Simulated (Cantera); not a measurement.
Dilute partial oxidation

An isothermal, constant-pressure homogeneous reactor starts with C2H4 : O2 : N2 = 0.024 : 0.082 : 1 (molar parts), at 948 K and 1.28 atm.

Cantera simulation using GRI-Mech 3.0 (53 species, 325 reactions); the numbers are that mechanism's predictions, not measurements. GRI-Mech 3.0 was tuned for natural gas; its chemistry of ethylene as a main component is partial and can be far from experiment. Below about 1000 K GRI-Mech 3.0 lacks low-temperature oxidation paths. The temperature is held fixed by assumption; the heat of reaction is taken as removed at once.

| t (s) | x C2H4 | x O2 | x HCO | x CH2O | x CO | x C2H2 | x CH2CO |
|---|---|---|---|---|---|---|---|
| 8.00e-6 | 0.0217 | 0.0741 | <1e-12 | <1e-12 | <1e-12 | <1e-12 | <1e-12 |
| 2.95e-5 | 0.0217 | 0.0741 | <1e-12 | <1e-12 | <1e-12 | <1e-12 | <1e-12 |
| 0.000109 | 0.0217 | 0.0741 | <1e-12 | <1e-12 | <1e-12 | 2.75e-12 | <1e-12 |
| 0.000400 | 0.0217 | 0.0741 | <1e-12 | <1e-12 | <1e-12 | 1.01e-11 | <1e-12 |
| 0.00147 | 0.0217 | 0.0741 | <1e-12 | <1e-12 | <1e-12 | 3.74e-11 | <1e-12 |
| 0.00543 | 0.0217 | 0.0741 | <1e-12 | <1e-12 | <1e-12 | 1.38e-10 | <1e-12 |
| 0.0200 | 0.0217 | 0.0741 | <1e-12 | <1e-12 | <1e-12 | 5.07e-10 | <1e-12 |
| 0.0737 | 0.0217 | 0.0741 | <1e-12 | <1e-12 | <1e-12 | 1.87e-9 | <1e-12 |
| 0.271 | 0.0217 | 0.0741 | <1e-12 | <1e-12 | 2.15e-12 | 6.88e-9 | <1e-12 |
| 1.00 | 0.0217 | 0.0741 | <1e-12 | 2.76e-11 | 6.19e-11 | 2.54e-8 | 1.69e-11 |
| 3.68 | 2.75e-9 | 0.0193 | 2.13e-11 | 5.82e-7 | 0.0201 | 1.50e-11 | 1.99e-8 |
| 13.6 | <1e-12 | 0.0104 | <1e-12 | 3.77e-12 | 0.00275 | <1e-12 | <1e-12 |
| 50.0 | <1e-12 | 0.00911 | <1e-12 | <1e-12 | 0.000134 | <1e-12 | <1e-12 |
x: mole fraction; the columns are a selection and need not sum to one.

Equilibrium at this temperature and pressure: C2H4 <1e-12, O2 0.00904, HCO <1e-12, CH2O <1e-12, CO 3.80e-12, C2H2 <1e-12, CH2CO <1e-12 (gas phase only).
